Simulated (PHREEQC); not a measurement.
1.1 mol of Quartz (SiO2) reacts with 1 kg of water at 40 °C by the database's rate law, with 5.9 m² per mol, salt factor 1. Oxygen is held at 0.21 atm. CO2 is held at log p = -1.5 (atm). No other solid was allowed to form.

Base run: PHREEQC, ion-association model, phreeqc.dat. Each further column changes one thing. The table gives dissolved Si (mol/kgw).

| time (s) | base | surface area ten times larger | temperature from 40 to 55 °C |
|---|---|---|---|
| 70000 | 5.25e-8 | 5.24e-7 | 2.55e-7 |
| 176000 | 1.32e-7 | 1.31e-6 | 6.40e-7 |
| 279000 | 2.09e-7 | 2.08e-6 | 1.01e-6 |
| 442000 | 3.31e-7 | 3.28e-6 | 1.60e-6 |
| 1110000 | 8.31e-7 | 8.13e-6 | 4.01e-6 |
| 2790000 | 2.08e-6 | 1.97e-5 | 9.97e-6 |
| 4420000 | 3.28e-6 | 3.01e-5 | 1.56e-5 |
| 7000000 | 5.17e-6 | 4.52e-5 | 2.43e-5 |
| 1.76e7 | 1.27e-5 | 9.18e-5 | 5.69e-5 |
| 4.42e7 | 3.01e-5 | 0.000146 | 0.000121 |
| 7.00e7 | 4.52e-5 | 0.000162 | 0.000163 |

At this temperature some constants are extrapolated from 25 °C, and those without enthalpy data are left unchanged.
